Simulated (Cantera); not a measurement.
A closed system holds: 1 mol SiO₂, a varied amount of H₂, equilibrated at 27.0 Pa.

Method: chemical equilibrium by Gibbs-energy minimisation in Cantera with the NASA 1993 tables (ideal gas, pure condensed phases). Candidate condensed phases: H₂O, Si, SiO₂; 18 gas species. The tables hold silica as quartz up to 1696 K and as liquid above; real silica turns to tridymite and cristobalite and melts near 1996 K. Kinetics and transport are ignored.

Task: What condenses at these points (T in K, n(H₂) in mol): (1500, 540); (1400, 34); (2050, 34); (1500, 1200); (1500, 370)?

Result: 
| T (K) | n(H₂) in mol | condensed phases | Si condensed (%) |
|---|---|---|---|
| 1500 | 540 | gas only | 0.0 |
| 1400 | 34 | SiO₂ | 98.2 |
| 2050 | 34 | gas only | 0.0 |
| 1500 | 1200 | gas only | 0.0 |
| 1500 | 370 | SiO₂ | 6.8 |
